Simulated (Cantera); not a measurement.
# Equilibrium for silicon carbide growth: SiH₄ + C₂H₂ + H₂

A closed system holds: 1 mol SiH₄, 0.028 mol C₂H₂, a varied amount of H₂, equilibrated at 0.150 bar.

Method: chemical equilibrium by Gibbs-energy minimisation in Cantera with the NASA 1993 tables (ideal gas, pure condensed phases). Candidate condensed phases: C, C₆H₆, C₇H₈, C₈H₁₈, Si, SiC; 87 gas species. Mutual solubility and eutectic melting of coexisting phases are not modelled. Kinetics and transport are ignored.

Stable condensed phases:

```
T in K \ n(H₂) in mol
         1.1 2.8 4.4 6.1 7.7 9.4  11  13  14  16  18
   2623    A   A   A   A   B   B   B   B   B   B   B
   2473    C   C   C   C   C   A   A   A   A   A   A
   2323    C   C   C   C   C   C   C   C   C   C   C
   2173    C   C   C   C   C   C   C   C   C   C   C
   2023    C   C   C   C   C   C   C   C   C   C   C
   1873    C   C   C   C   C   C   C   C   C   C   C
   1723    C   C   C   C   C   C   C   C   C   C   C
   1573    C   C   C   C   C   C   C   C   C   C   C
   1423    C   C   C   C   C   C   C   C   C   C   C
   1273    C   C   C   C   C   C   C   C   C   C   C
   1123    C   C   C   C   C   C   C   C   C   C   C
    973    C   C   C   C   C   C   C   C   C   C   C
```

A: Si; B: gas only; C: Si + SiC.
